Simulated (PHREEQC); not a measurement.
Model water analysis in mg/L, 25 °C, pH 6.99, pe 12.6: Na 0.0803; K 0.0277; Ca 0.016; Mg 0.00971; Cl 0.0529; S(6) as SO4 0.11; Alkalinity as HCO3 0.108; Cd 0.000549; Ba 0.00338; B 7.46e-06; Zn 5.72e-05; Si as SiO2 0.000951.

Valence states are taken as typed.

The numbers come from PHREEQC with the ion-association model, phreeqc.dat.

| quantity | before | after |
|---|---|---|
| MgSO4 (mol/kgw) | 1.04e-10 | 4.13e-10 |
| CaSO4 (mol/kgw) | 7.92e-11 | 3.13e-10 |
| SI of Barite (BaSO4) | -3.72 | -3.12 |
| SI of Quartz (SiO2) | -3.82 | -3.52 |

Task: Name the change that produced these shifts.
A) temperature from 25 to 5 °C at the same typed pH
B) pH from 6.99 to 7.49 at the same alkalinity
C) Si from 0.000951 to 0.000476 mg/L
D) pH from 6.99 to 7.29 at the same alkalinity
E) all concentrations times 2 at the same typed pH

Result: E, all concentrations times 2 at the same typed pH

This is a speciation only: nothing precipitates in the calculation.
